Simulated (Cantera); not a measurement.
Source: NASA polynomial tables (part measured, part estimated), evaluated in Cantera. Values are per mole of reaction as written; species without (g) are pure solids or liquids, kept so even where they would boil at 1 bar. TiC, TiO: taken at fixed stoichiometry.

Task: Between 300 and 2250 K, where is each reaction favourable under standard conditions?
- TiO + Ti3O5 → 2 Ti2O3
- 2 CO(g) + TiC → 3 C + TiO2

Result: 
- TiO + Ti3O5 → 2 Ti2O3: ΔG° is -37 kJ at 300 K and -9 kJ at 2250 K; it stays negative (K > 1). ΔH° is -49 kJ and ΔS° -18 J/K at 2250 K.
- 2 CO(g) + TiC → 3 C + TiO2: ΔG° is -434 kJ at 300 K and 222 kJ at 2250 K; it changes sign between 1500 and 1650 K. ΔH° is -433 kJ and ΔS° -291 J/K at 2250 K.
